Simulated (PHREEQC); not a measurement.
PHREEQC input (ion-association model, wateq4f.dat):

```
SOLUTION 1
  temp 25
  units mol/kgw
  pH 7 charge
  N(5) 0.32
  Pb 0.16
  Cl 0.0319
  Ni 0.015
END
```

Output (species under 1e-10 mol/kgw left out):

```
Initial solution 1.

-----------------------------Solution composition------------------------------

	Elements           Molality       Moles

	Cl                3.190e-02   3.190e-02
	N(5)              3.200e-01   3.200e-01
	Ni                1.500e-02   1.500e-02
	Pb                1.600e-01   1.600e-01

----------------------------Description of solution----------------------------

                                       pH  =   2.831      Charge balance
                                       pe  =   4.000
                        Activity of water  =   0.992
                 Ionic strength (mol/kgw)  =   3.579e-01
                       Mass of water (kg)  =   1.000e+00
                 Total alkalinity (eq/kg)  =  -1.900e-03
                       Temperature (°C)  =  25.00
                  Electrical balance (eq)  =   3.847e-15
 Percent error, 100*(Cat-|An|)/(Cat+|An|)  =   0.00
                               Iterations  =  10
                                  Total H  = 1.110143e+02
                                  Total O  = 5.646622e+01

----------------------------Distribution of species----------------------------

                                               Log       Log       Log    mole V
   Species          Molality    Activity  Molality  Activity     Gamma  cm³/mol

   H+              1.903e-03   1.476e-03    -2.721    -2.831    -0.110      0.00
   H2O             5.551e+01   9.924e-01     1.744    -0.003     0.000     18.07
Cl            3.190e-02
   Cl-             1.756e-02   1.172e-02    -1.755    -1.931    -0.175     (0)
   PbCl+           1.381e-02   1.009e-02    -1.860    -1.996    -0.136     (0)
   PbCl2           1.727e-04   1.875e-04    -3.763    -3.727     0.036     (0)
   NiCl+           1.705e-04   1.246e-04    -3.768    -3.905    -0.136     (0)
   NiCl2           4.884e-06   5.304e-06    -5.311    -5.275     0.036     (0)
   PbCl3-          2.390e-06   1.746e-06    -5.622    -5.758    -0.136     (0)
   PbCl4-2         3.434e-08   9.800e-09    -7.464    -8.009    -0.545     (0)
N(5)          3.200e-01
   NO3-            2.498e-01   1.605e-01    -0.602    -0.794    -0.192     (0)
   PbNO3+          7.024e-02   5.134e-02    -1.153    -1.290    -0.136     (0)
Ni            1.500e-02
   Ni+2            1.482e-02   4.230e-03    -1.829    -2.374    -0.545     (0)
   NiCl+           1.705e-04   1.246e-04    -3.768    -3.905    -0.136     (0)
   NiCl2           4.884e-06   5.304e-06    -5.311    -5.275     0.036     (0)
   NiOH+           5.371e-10   3.926e-10    -9.270    -9.406    -0.136     (0)
Pb            1.600e-01
   Pb+2            7.577e-02   2.162e-02    -1.121    -1.665    -0.545     (0)
   PbNO3+          7.024e-02   5.134e-02    -1.153    -1.290    -0.136     (0)
   PbCl+           1.381e-02   1.009e-02    -1.860    -1.996    -0.136     (0)
   PbCl2           1.727e-04   1.875e-04    -3.763    -3.727     0.036     (0)
   PbCl3-          2.390e-06   1.746e-06    -5.622    -5.758    -0.136     (0)
   Pb2OH+3         2.305e-06   1.372e-07    -5.637    -6.863    -1.225     (0)
   PbOH+           3.878e-07   2.834e-07    -6.411    -6.548    -0.136     (0)
   PbCl4-2         3.434e-08   9.800e-09    -7.464    -8.009    -0.545     (0)

------------------------------Saturation indices-------------------------------

  Phase               SI** log IAP   log K(298 K,   1 atm)

  Bunsenite        -9.17      3.28   12.45  NiO
  Cotunnite        -0.76     -5.53   -4.77  PbCl2
  H2(g)           -13.66    -16.81   -3.15  H2
  H2O(g)           -1.51     -0.00    1.51  H2O
  Litharge         -8.73      3.99   12.72  PbO
  Massicot         -8.92      3.99   12.91  PbO
  Minium          -48.05     25.64   73.69  Pb3O4
  Ni(OH)2          -7.52      3.28   10.80  Ni(OH)2
  O2(g)           -55.87    -58.76   -2.89  O2
  Pb(OH)2          -4.16      3.99    8.15  Pb(OH)2
  Pb2O(OH)2       -18.22      7.98   26.20  PbO:Pb(OH)2
  Pb2O3           -39.40     21.64   61.04  Pb2O3
  PbMetal         -13.94     -9.67    4.27  Pb
  PbO:0.3H2O       -8.99      3.99   12.98  PbO:0.33H2O
  Plattnerite     -31.65     17.65   49.30  PbO2

**For a gas, SI = log10(fugacity). Fugacity = pressure * phi / 1 atm.
  For ideal gases, phi = 1.
```

Precipitation was switched off in this run. Species that the database lacks are ignored. Rows of some solids may be left out of the saturation table. The pe isn't typed and stays at its default of 4, so the indices of metals, sulfur and redox gases mean little.
